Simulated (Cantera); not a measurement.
A closed system holds: 1 mol Si, 1.2 mol HBr, 5.5 mol H₂, held at 13.3 mbar.

These are equilibrium values from Cantera (NASA tables, ideal gas, pure condensed phases), not measurements of a reactor. Candidate condensed phases: Br₂, Si; 19 gas species. The tables' values for SiBr₃ are old estimates; treat these amounts as uncertain. Equilibrium is a limit: real reactors are often held back by kinetics, nucleation or transport. All values below are at 977 °C.

Base state: H₂ 0.857, HBr 0.113, SiBr₂ 0.0265, SiBr₄ 0.00232, SiBr₃ 0.00108, SiHBr₃ 0.000381, Br 0.000159, SiH₂Br₂ 2.97e-5 (mole fractions); condensed: Si(s).

### Question
What changes in the equilibrium state with this change: H₂ from 5.5 to 0.59 mol?

### Answer
```tsv
species	before	after
H₂	0.857	0.601
HBr	0.113	0.206
SiBr₂	0.0265	0.126
SiBr₄	0.00232	0.0525
SiBr₃	0.00108	0.0112
SiHBr₃	0.000381	0.00330
SiH₂Br₂	2.97e-5	9.91e-5
Br	0.000159	0.000347
Si(s), mol	0.798	0.675
```

### Question
What changes in the equilibrium state with this change: H₂ from 5.5 to 62 mol?

### Answer
| species | before | after |
|---|---|---|
| H₂ | 0.857 | 0.982 |
| HBr | 0.113 | 0.0178 |
| SiBr₂ | 0.0265 | 0.000576 |
| SiBr₄ | 0.00232 | 1.10e-6 |
| SiBr₃ | 0.00108 | 3.46e-6 |
| SiHBr₃ | 0.000381 | 1.30e-6 |
| SiH₂Br₂ | 2.97e-5 | 7.40e-7 |
| Br | 0.000159 | 2.35e-5 |
| Si(s), mol | 0.798 | 0.963 |
